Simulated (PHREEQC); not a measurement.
HF is added in steps, without added water, to 1 kg of water holding 1.6 mmol/kgw Pb(NO3)2, 5 mmol/kgw ZnCl2 and 1.3 mmol/kgw CdBr2, at 80 °C. O2 is buffered at 0.21 atm. The system is closed to CO2. The run lets PbF2, Matlockite, Zn(OH)2-a, Zn5(OH)8Cl2, Cd(OH)2, CdOHCl, Pb(OH)2, Cotunnite, Laurionite, PbBr2, ZnF2, CdF2 precipitate or redissolve, and no other solid.

Base run: PHREEQC, ion-association model, wateq4f.dat. Each further column changes one thing. The table gives pH.

```json
[
 {"HF added (mol)": "0", "base": "4.93", "Davies equation for every ion": "4.93", "metal-ligand complexes left out": "4.82", "all activity coefficients set to 1": "4.86", "Debye-Hückel limiting law": "4.95"},
 {"HF added (mol)": "0.0015", "base": "3.31", "Davies equation for every ion": "3.32", "metal-ligand complexes left out": "3.32", "all activity coefficients set to 1": "3.30", "Debye-Hückel limiting law": "3.33"},
 {"HF added (mol)": "0.0035", "base": "3.09", "Davies equation for every ion": "3.10", "metal-ligand complexes left out": "3.03", "all activity coefficients set to 1": "3.04", "Debye-Hückel limiting law": "3.11"},
 {"HF added (mol)": "0.005", "base": "3.00", "Davies equation for every ion": "3.01", "metal-ligand complexes left out": "2.92", "all activity coefficients set to 1": "2.93", "Debye-Hückel limiting law": "3.02"},
 {"HF added (mol)": "0.0065", "base": "2.92", "Davies equation for every ion": "2.92", "metal-ligand complexes left out": "2.85", "all activity coefficients set to 1": "2.85", "Debye-Hückel limiting law": "2.94"},
 {"HF added (mol)": "0.0085", "base": "2.84", "Davies equation for every ion": "2.84", "metal-ligand complexes left out": "2.79", "all activity coefficients set to 1": "2.78", "Debye-Hückel limiting law": "2.86"},
 {"HF added (mol)": "0.01", "base": "2.79", "Davies equation for every ion": "2.80", "metal-ligand complexes left out": "2.75", "all activity coefficients set to 1": "2.74", "Debye-Hückel limiting law": "2.81"},
 {"HF added (mol)": "0.0115", "base": "2.75", "Davies equation for every ion": "2.76", "metal-ligand complexes left out": "2.71", "all activity coefficients set to 1": "2.70", "Debye-Hückel limiting law": "2.77"},
 {"HF added (mol)": "0.0135", "base": "2.71", "Davies equation for every ion": "2.72", "metal-ligand complexes left out": "2.68", "all activity coefficients set to 1": "2.66", "Debye-Hückel limiting law": "2.73"},
 {"HF added (mol)": "0.015", "base": "2.68", "Davies equation for every ion": "2.69", "metal-ligand complexes left out": "2.65", "all activity coefficients set to 1": "2.64", "Debye-Hückel limiting law": "2.70"},
 {"HF added (mol)": "0.0165", "base": "2.66", "Davies equation for every ion": "2.67", "metal-ligand complexes left out": "2.63", "all activity coefficients set to 1": "2.62", "Debye-Hückel limiting law": "2.68"},
 {"HF added (mol)": "0.0185", "base": "2.63", "Davies equation for every ion": "2.64", "metal-ligand complexes left out": "2.61", "all activity coefficients set to 1": "2.59", "Debye-Hückel limiting law": "2.65"},
 {"HF added (mol)": "0.02", "base": "2.61", "Davies equation for every ion": "2.62", "metal-ligand complexes left out": "2.59", "all activity coefficients set to 1": "2.57", "Debye-Hückel limiting law": "2.63"}
]
```

Constants without temperature data keep their 25 °C values here. The database's Pb(OH)2 solid is less soluble than what usually precipitates.
